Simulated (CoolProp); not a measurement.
The fluid at 359.8 K and 3.46 MPa flows at 5.4 m/s in a round tube of 25 mm bore and 45 µm roughness, fully developed (64/Re and Nu = 3.66 if laminar; Colebrook and Gnielinski if turbulent). The same conditions are run with several fluids, on thermodynamics alone (safety and materials aside).

Computed with CoolProp (reference Helmholtz-energy equation of state of each fluid (water: Wagner 2002; n-butane: Bücker 2006; n-pentane: Thol 2019; R1234ze(E): Thol 2016; R245fa: Akasaka 2015)).

Question: Rank water, n-butane, n-pentane, R1234ze(E), R245fa by Reynolds number, highest first.

Answer: R1234ze(E) (1370000), R245fa (758000), n-pentane (731000), n-butane (715000), water (399000)

```csv
fluid,Darcy friction factor,pressure drop (Pa/m),heat-transfer coefficient (W/(m² K)),mass flow (kg/h)
water,0.0233,13200,44900,9250
n-butane,0.0231,6720,12300,4770
n-pentane,0.0231,7550,13400,5360
R1234ze(E),0.0229,12300,14900,8800
R245fa,0.0230,15700,13100,11100
```

Transport values come from each fluid's own correlations; those of n-pentane, R1234ze(E), R245fa are estimates that may be off by 10 % or more.
